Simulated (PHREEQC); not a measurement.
A solution holds 27 mmol/kgw Na2S, 0.8 mmol/kgw NaHCO3 and 0.23 mmol/kgw NaAsO2, at 25 °C. Closed to the air; pH follows from the charge balance.

All values are PHREEQC results (ion-association model, wateq4f.dat), not measurements.

This is a speciation only: nothing precipitates in the calculation.

Task: What pH does the model give?

Result: pH 12.19.

Task: In which forms is C present?

Result: CO3-2 69 %, NaCO3- 31 %, HCO3- 0.5 % of the C.

With this much S-2 the pH rests on the database's HS-/S-2 constant; if that pK is higher, the solution is more alkaline. The database's pK near 12.9 for HS-/S-2 is now thought far too low, so its S-2 is overstated. The polysulfide entries of wateq4f.dat were taken out for this run.
